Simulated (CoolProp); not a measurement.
A single-stage vapour-compression cycle with the fluid: evaporating at 290.15 K (dew point), condensing at 357.15 K (bubble point), superheat 5 K, subcooling 5 K, compressor efficiency 0.85, no pressure losses. The same conditions are run with several fluids, on thermodynamics alone (safety and materials aside).

The numbers come from the reference Helmholtz-energy equation of state of each fluid (methanol: de Reuck 1993; R22: Kamei 1995; isopentane: Lemmon 2006; the fluoroketone C6F12O (FK-5-1-12): McLinden 2015; R142b: Lemmon 2006; ammonia: Gao 2020) in CoolProp.

**Question.** Rank methanol, R22, isopentane, the fluoroketone C6F12O (FK-5-1-12), R142b, ammonia by cooling COP, highest first.

**Answer.** methanol (3.05), ammonia (2.74), isopentane (2.68), R142b (2.64), R22 (2.28), the fluoroketone C6F12O (FK-5-1-12) (1.73)

| fluid | pressure ratio | discharge temperature (K) | refrigerating effect (kJ/kg) | volumetric capacity (kJ/m³) |
|---|---|---|---|---|
| methanol | 18.8 | 501.6 | 1030 | 150 |
| R22 | 4.74 | 393.9 | 108 | 3690 |
| isopentane | 7.34 | 357.2 | 210 | 438 |
| the fluoroketone C6F12O (FK-5-1-12) | 10.4 | 357.1 | 31.7 | 119 |
| R142b | 5.73 | 368.3 | 126 | 1450 |
| ammonia | 5.80 | 456.0 | 898 | 5340 |

The compression ends wet for: isopentane; the fluoroketone C6F12O (FK-5-1-12).
